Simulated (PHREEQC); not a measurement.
PHREEQC input (ion-association model, phreeqc.dat):

```
SOLUTION 1
  temp 20
  units mol/kgw
  pH 7 charge
  F 0.0685
  Na 0.0009
  Si 0.011
  N(-3) 0.022
  P 0.28
END
```

Output (species under 1e-08 mol/kgw left out):

```
Initial solution 1.

-----------------------------Solution composition------------------------------

	Elements           Molality       Moles

	F                 6.850e-02   6.850e-02
	N(-3)             2.200e-02   2.200e-02
	Na                9.000e-04   9.000e-04
	P                 2.800e-01   2.800e-01
	Si                1.100e-02   1.100e-02

----------------------------Description of solution----------------------------

                                       pH  =   1.386      Charge balance
                                       pe  =   4.000
    Specific Conductance (µS/cm,  20°C)  = 15434
                        Density (g/cm³)  =   1.01405
                               Volume (L)  =   1.01525
                        Activity of water  =   0.994
                 Ionic strength (mol/kgw)  =   8.264e-02
                       Mass of water (kg)  =   1.000e+00
                 Total alkalinity (eq/kg)  =  -3.256e-01
                       Temperature (°C)  =  20.00
                  Electrical balance (eq)  =  -1.680e-10
 Percent error, 100*(Cat-|An|)/(Cat+|An|)  =  -0.00
                               Iterations  =  14
                                  Total H  = 1.119464e+02
                                  Total O  = 5.662838e+01

----------------------------Distribution of species----------------------------

                                               Log       Log       Log    mole V
   Species          Molality    Activity  Molality  Activity     Gamma  cm³/mol

   H+              4.928e-02   4.111e-02    -1.307    -1.386    -0.079      0.00
   H2O             5.551e+01   9.937e-01     1.744    -0.003     0.000     18.05
F             6.850e-02
   SiF6-2          1.046e-02   4.209e-03    -1.980    -2.376    -0.395     43.15
   HF              5.605e-03   5.713e-03    -2.251    -2.243     0.008     12.26
   F-              1.303e-04   1.013e-04    -3.885    -3.994    -0.109     -1.16
   HF2-            2.683e-06   2.129e-06    -5.571    -5.672    -0.100     22.04
   NaF             4.105e-08   4.184e-08    -7.387    -7.378     0.008      7.06
N(-3)         2.200e-02
   NH4+            2.200e-02   1.678e-02    -1.658    -1.775    -0.118     17.98
Na            9.000e-04
   Na+             9.000e-04   7.178e-04    -3.046    -3.144    -0.098     -1.40
   NaF             4.105e-08   4.184e-08    -7.387    -7.378     0.008      7.06
P             2.800e-01
   H3PO4           2.289e-01   2.333e-01    -0.640    -0.632     0.008     47.12
   H2PO4-          5.112e-02   4.095e-02    -1.291    -1.388    -0.096     33.64
   HPO4-2          1.494e-07   6.011e-08    -6.826    -7.221    -0.395      7.78
Si            1.100e-02
   SiF6-2          1.046e-02   4.209e-03    -1.980    -2.376    -0.395     43.15
   H4SiO4          5.401e-04   5.505e-04    -3.267    -3.259     0.008     52.53

------------------------------Saturation indices-------------------------------

  Phase               SI** log IAP   log K(293 K,   1 atm)

  Chalcedony        0.36     -3.25   -3.61  SiO2
  H2(g)           -10.81    -13.90   -3.09  H2
  H2O(g)           -1.64     -0.00    1.63  H2O
  NH3(g)          -11.69     -9.79    1.90  NH3
  O2(g)           -63.37    -66.23   -2.85  O2
  Quartz            0.80     -3.25   -4.06  SiO2
  SiO2(a)          -0.50     -3.25   -2.75  SiO2

**For a gas, SI = log10(fugacity). Fugacity = pressure * phi / 1 atm.
  For ideal gases, phi = 1.
```

No solid was allowed to form. The solution is supersaturated, for example in Quartz (slow to form), Chalcedony (slow to form), so a real one may precipitate; this is no full list. Complexes and solids missing from the database can't appear. SiF6-2 is the database's only silicon fluoride. Rows of some solids may be left out of the saturation table. The pe isn't typed and stays at its default of 4, so the indices of metals, sulfur and redox gases mean little. The printed conductance leaves out ions that have no diffusion coefficient in the database.
